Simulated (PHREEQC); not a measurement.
PHREEQC input (ion-association model, wateq4f.dat):

```
SOLUTION 1
  temp 20
  units mmol/kgw
  pH 7 charge
  C(4) 21
  K 21
END
```

Output (species under 1e-08 mol/kgw left out):

```
Initial solution 1.

-----------------------------Solution composition------------------------------

	Elements           Molality       Moles

	C(4)              2.100e-02   2.100e-02
	K                 2.100e-02   2.100e-02

----------------------------Description of solution----------------------------

                                       pH  =   8.259      Charge balance
                                       pe  =   4.000
                        Activity of water  =   0.999
                 Ionic strength (mol/kgw)  =   2.124e-02
                       Mass of water (kg)  =   1.000e+00
                 Total alkalinity (eq/kg)  =   2.100e-02
                       Total CO2 (mol/kg)  =   2.100e-02
                       Temperature (°C)  =  20.00
                  Electrical balance (eq)  =   1.498e-15
 Percent error, 100*(Cat-|An|)/(Cat+|An|)  =   0.00
                               Iterations  =   6
                                  Total H  = 1.110330e+02
                                  Total O  = 5.556898e+01

----------------------------Distribution of species----------------------------

                                               Log       Log       Log    mole V
   Species          Molality    Activity  Molality  Activity     Gamma  cm³/mol

   OH-             1.426e-06   1.233e-06    -5.846    -5.909    -0.063     (0)
   H2O             5.551e+01   9.993e-01     1.744    -0.000     0.000     18.05
C(4)          2.100e-02
   HCO3-           2.053e-02   1.794e-02    -1.688    -1.746    -0.059     (0)
   CO2             2.369e-04   2.380e-04    -3.626    -3.623     0.002     (0)
   CO3-2           2.354e-04   1.372e-04    -3.628    -3.862    -0.234     (0)
K             2.100e-02
   K+              2.100e-02   1.817e-02    -1.678    -1.741    -0.063     (0)

------------------------------Saturation indices-------------------------------

  Phase               SI** log IAP   log K(293 K,   1 atm)

  CO2(g)           -2.22     -3.62   -1.41  CO2
  H2(g)           -24.52    -27.65   -3.13  H2
  H2O(g)           -1.64     -0.00    1.64  H2O
  O2(g)           -35.87    -38.73   -2.85  O2

**For a gas, SI = log10(fugacity). Fugacity = pressure * phi / 1 atm.
  For ideal gases, phi = 1.
```

This is a speciation only: nothing precipitates in the calculation. Rows of some solids may be left out of the saturation table. The pe isn't typed and stays at its default of 4, so the indices of metals, sulfur and redox gases mean little.
